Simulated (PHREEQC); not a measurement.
PHREEQC input (ion-association model, phreeqc.dat):

```
SOLUTION 1
  temp 25
  units mol/kgw
  pH 7 charge
  S(-2) 0.16
  N(-3) 0.16
  Cl 0.0022
  Fe(2) 0.0011
END
```

Output:

```
Initial solution 1.

-----------------------------Solution composition------------------------------

	Elements           Molality       Moles

	Cl                2.200e-03   2.200e-03
	Fe(2)             1.100e-03   1.100e-03
	N(-3)             1.600e-01   1.600e-01
	S(-2)             1.600e-01   1.600e-01

----------------------------Description of solution----------------------------

                                       pH  =   8.095      Charge balance
                                       pe  =   4.000
    Specific Conductance (µS/cm,  25°C)  = 17130
                        Density (g/cm³)  =   0.99896
                               Volume (L)  =   1.00937
                        Activity of water  =   0.995
                 Ionic strength (mol/kgw)  =   1.526e-01
                       Mass of water (kg)  =   1.000e+00
                 Total alkalinity (eq/kg)  =   1.600e-01
                       Temperature (°C)  =  25.00
                  Electrical balance (eq)  =   8.049e-16
 Percent error, 100*(Cat-|An|)/(Cat+|An|)  =   0.00
                               Iterations  =   7
                                  Total H  = 1.118124e+02
                                  Total O  = 5.550622e+01

----------------------------Distribution of species----------------------------

                                               Log       Log       Log    mole V
   Species          Molality    Activity  Molality  Activity     Gamma  cm³/mol

   OH-             1.718e-06   1.252e-06    -5.765    -5.902    -0.137     -3.60
   H+              9.947e-09   8.040e-09    -8.002    -8.095    -0.092      0.00
   H2O             5.551e+01   9.946e-01     1.744    -0.002     0.000     18.07
Cl            2.200e-03
   Cl-             2.200e-03   1.618e-03    -2.658    -2.791    -0.133     18.41
   FeCl+           1.850e-14   1.403e-14   -13.733   -13.853    -0.120     (0)
Fe(2)         1.100e-03
   Fe(HS)3-        1.036e-03   7.860e-04    -2.985    -3.105    -0.120     (0)
   Fe(HS)2         6.403e-05   6.632e-05    -4.194    -4.178     0.015     (0)
   Fe+2            1.772e-11   6.282e-12   -10.752   -11.202    -0.450    -21.34
   FeOH+           3.250e-13   2.457e-13   -12.488   -12.610    -0.121     (0)
   FeCl+           1.850e-14   1.403e-14   -13.733   -13.853    -0.120     (0)
   Fe(OH)2         2.498e-16   2.587e-16   -15.602   -15.587     0.015     (0)
   Fe(OH)3-        1.573e-18   1.189e-18   -17.803   -17.925    -0.121     (0)
H(0)          8.836e-28
   H2              4.418e-28   4.576e-28   -27.355   -27.340     0.015     28.61
N(-3)         1.600e-01
   NH4+            1.526e-01   1.078e-01    -0.816    -0.967    -0.151     18.22
   NH3             7.380e-03   7.644e-03    -2.132    -2.117     0.015     24.42
O(0)          3.803e-38
   O2              1.901e-38   1.969e-38   -37.721   -37.706     0.015     30.40
S(-2)         1.600e-01
   HS-             1.494e-01   1.088e-01    -0.826    -0.963    -0.137     20.94
   H2S             7.386e-03   7.651e-03    -2.132    -2.116     0.015     37.16
   Fe(HS)3-        1.036e-03   7.860e-04    -2.985    -3.105    -0.120     (0)
   Fe(HS)2         6.403e-05   6.632e-05    -4.194    -4.178     0.015     (0)
   S-2             5.001e-06   1.635e-06    -5.301    -5.786    -0.485     (0)

------------------------------Saturation indices-------------------------------

  Phase               SI** log IAP   log K(298 K,   1 atm)

  FeS(ppt)         -0.16     -4.07   -3.92  FeS
  H2(g)           -24.24    -27.34   -3.10  H2
  H2O(g)           -1.51     -0.00    1.50  H2O
  H2S(g)           -1.07     -9.06   -7.99  H2S
  Mackinawite       0.58     -4.07   -4.65  FeS
  NH3(g)           -3.91     -2.12    1.80  NH3
  O2(g)           -34.81    -37.71   -2.89  O2
  Pyrite           29.54     11.06  -18.48  FeS2
  Sulfur           17.19     22.07    4.88  S

**For a gas, SI = log10(fugacity). Fugacity = pressure * phi / 1 atm.
  For ideal gases, phi = 1.
```

This is a speciation only: nothing precipitates in the calculation. Saturation is exceeded, for instance for Mackinawite; the values hold only as long as no solid forms. Rows of some solids may be left out of the saturation table. The pe isn't typed and stays at its default of 4, so the indices of metals, sulfur and redox gases mean little.
